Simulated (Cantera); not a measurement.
Equilibrium for fluorocarbon and chlorocarbon gases: CCl₄ + HCl

Feed: 1 mol CCl₄, 1.1 mol HCl, held at 2748 K.

Equilibrium computed with Cantera from the NASA thermochemical tables; the gas is ideal and each condensed phase is pure. Candidate condensed phases: C, C₆H₆, C₇H₈, C₈H₁₈; 91 gas species. The tables' values for CCl are old estimates; treat these amounts as uncertain. Kinetics and transport are ignored.

```
P (Pa)  log p Cl  log p HCl  log p H  log p C  log p C₃  log p Cl₂  log p C₂  n C(graphite)
------  --------  ---------  -------  -------  --------  ---------  --------  -------------
1          -5.13      -8.44    -5.80    -6.10     -6.78     -11.82     -7.13              0
5.20       -4.40      -6.98    -5.07    -5.76     -5.75     -10.36     -6.45              0
27         -3.68      -5.56    -4.38    -5.48     -4.93      -8.91     -5.90              0
140        -2.95      -4.20    -3.75    -5.43     -4.78      -7.45     -5.80          0.749
720        -2.24      -3.07    -3.32    -5.43     -4.78      -6.03     -5.80          0.951
3700       -1.53      -2.17    -3.13    -5.43     -4.78      -4.62     -5.80          0.989
19000      -0.83      -1.40    -3.07    -5.43     -4.78      -3.21     -5.80          0.996
100000     -0.12      -0.66    -3.04    -5.43     -4.78      -1.79     -5.80          0.995
```
log p: log10 of the partial pressure in bar; n: condensed amount in mol.

From 1.00 Pa to 27.0 Pa nothing is condensed. From 1.40 mbar to 1.00 bar the condensed part is C(graphite). The main C-bearing gas is C at 1.00 Pa and C₂Cl₂ at 1.00 bar.
